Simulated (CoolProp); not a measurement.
The fluid at 293.15 K and 8.81 MPa (liquid) is heated at constant pressure to 333 K. The same conditions are run with several fluids, on thermodynamics alone (safety and materials aside).

Model: reference Helmholtz-energy equation of state of each fluid (CHF3 (R23): Penoncello 2003; C3F8 (R218): Lemmon 2006; R134a: Tillner-Roth 1994; decamethyltetrasiloxane (MD2M): Thol 2017; cyclopropane: Polt 1992), in CoolProp. The equations of Platzer and Polt are older, rougher fits.

```tsv
fluid	heat (kJ/kg)	final phase	final density (kg/m³)
CHF3 (R23)	94.4	supercritical	511
C3F8 (R218)	[?]	liquid	[?]
R134a	55.8	liquid	1130
decamethyltetrasiloxane (MD2M)	69.9	liquid	828
cyclopropane	90.5	liquid	[?]
```

Task: Complete the blanks.

Result: 
- C3F8 (R218), heat (kJ/kg): 44.2
- C3F8 (R218), final density (kg/m³): 1260
- cyclopropane, final density (kg/m³): 583
